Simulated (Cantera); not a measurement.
Feed: 1 mol CS2, 0.33 mol H2O, equilibrated at 625 °C and 10.0 mbar.

Cantera equilibrium calculation (NASA polynomials, part measured and part estimated; ideal gas, pure solids and liquids). Candidate condensed phases: C, C6H6, C7H8, C8H18, H2O, H2SO4, S; 123 gas species. Gases not in the tables: S3 to S7. Kinetics and transport are ignored.

Base state: CS2 0.463, H2S 0.211, CO 0.155, S2 0.0854, COS 0.0670, H2 0.0156, CO2 0.00232, H2O 0.000100 (mole fractions); condensed: gas only.

Q: What changes in the equilibrium state with this change: H2O from 0.33 to 0.77 mol?

A: 
```json
[
 {"species": "H2S", "before": "0.211", "after": "0.359"},
 {"species": "CO", "before": "0.155", "after": "0.222"},
 {"species": "CS2", "before": "0.463", "after": "0.138"},
 {"species": "CO2", "before": "0.00232", "after": "0.0227"},
 {"species": "COS", "before": "0.0670", "after": "0.114"},
 {"species": "S2", "before": "0.0854", "after": "0.122"},
 {"species": "H2", "before": "0.0156", "after": "0.0222"},
 {"species": "H2O", "before": "0.000100", "after": "0.000977"},
 {"species": "SH", "before": "1.08e-5", "after": "1.54e-5"}
]
```

Q: What changes in the equilibrium state with this change: 0.0035 mol NH3 added?

A: 
| species | before | after |
|---|---|---|
| CS2 | 0.463 | 0.462 |
| H2S | 0.211 | 0.214 |
| CO | 0.155 | 0.155 |
| S2 | 0.0854 | 0.0838 |
| H2 | 0.0156 | 0.0160 |
| COS | 0.0670 | 0.0663 |
| N2 | 0 | 0.00120 |
| CO2 | 0.00232 | 0.00228 |
| H2O | 0.000100 | 0.000101 |
| SH | 1.08e-5 | 1.08e-5 |

Q: What changes in the equilibrium state with this change: H2O from 0.33 to 0.43 mol?

A: 
```csv
species,before,after
CS2,0.463,0.364
H2S,0.211,0.253
CO,0.155,0.179
COS,0.0670,0.0829
S2,0.0854,0.0983
H2,0.0156,0.0175
CO2,0.00232,0.00451
H2O,0.000100,0.000190
SH,1.08e-5,1.23e-5
```
